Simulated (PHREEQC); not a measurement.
Part of a PHREEQC output (ion-association model, phreeqc.dat) (species under 1e-09 mol/kgw left out):

```
Initial solution 1.

-----------------------------Solution composition------------------------------

	Elements           Molality       Moles

	Cl                1.440e-02   1.440e-02
	Fe(2)             1.700e-03   1.700e-03
	Na                1.100e-02   1.100e-02

----------------------------Description of solution----------------------------

                                       pH  =   6.313      Charge balance
                                       pe  =   4.000
    Specific Conductance (µS/cm,  20°C)  = 1477
                        Density (g/cm³)  =   0.99886
                               Volume (L)  =   1.00200
                        Activity of water  =   1.000
                 Ionic strength (mol/kgw)  =   1.606e-02
                       Mass of water (kg)  =   1.000e+00
                 Total alkalinity (eq/kg)  =   5.901e-16
                       Temperature (°C)  =  20.00
                  Electrical balance (eq)  =   3.999e-14
 Percent error, 100*(Cat-|An|)/(Cat+|An|)  =   0.00
                               Iterations  =   4
                                  Total H  = 1.110124e+02
                                  Total O  = 5.550622e+01

----------------------------Distribution of species----------------------------

                                               Log       Log       Log    mole V
   Species          Molality    Activity  Molality  Activity     Gamma  cm³/mol

   H+              5.416e-07   4.864e-07    -6.266    -6.313    -0.047      0.00
   OH-             1.600e-08   1.407e-08    -7.796    -7.852    -0.056     -4.23
   H2O             5.551e+01   9.995e-01     1.744    -0.000     0.000     18.05
Cl            1.440e-02
   Cl-             1.438e-02   1.266e-02    -1.842    -1.898    -0.055     17.99
   FeCl+           2.073e-05   1.828e-05    -4.683    -4.738    -0.054     (0)
Fe(2)         1.700e-03
   Fe+2            1.679e-03   1.047e-03    -2.775    -2.980    -0.205    -22.20
   FeCl+           2.073e-05   1.828e-05    -4.683    -4.738    -0.054     (0)
   FeOH+           5.255e-07   4.651e-07    -6.279    -6.332    -0.053     (0)
Na            1.100e-02
   Na+             1.100e-02   9.725e-03    -1.959    -2.012    -0.053     -1.62

------------------------------Saturation indices-------------------------------

  Phase               SI** log IAP   log K(293 K,   1 atm)

  H2(g)           -20.67    -23.75   -3.09  H2
  H2O(g)           -1.63     -0.00    1.63  H2O
  Halite           -5.48     -3.91    1.57  NaCl
  O2(g)           -43.66    -46.51   -2.85  O2

**For a gas, SI = log10(fugacity). Fugacity = pressure * phi / 1 atm.
  For ideal gases, phi = 1.
```

Problem. What share of the Fe does its main species hold, and what mean charge does dissolved Fe carry?

Solution. Fe+2 holds 99 % of the Fe; over all its species the charge per Fe is 1.99.

No solid was allowed to form. Rows of some solids may be left out of the saturation table. The pe isn't typed and stays at its default of 4, so the indices of metals, sulfur and redox gases mean little.
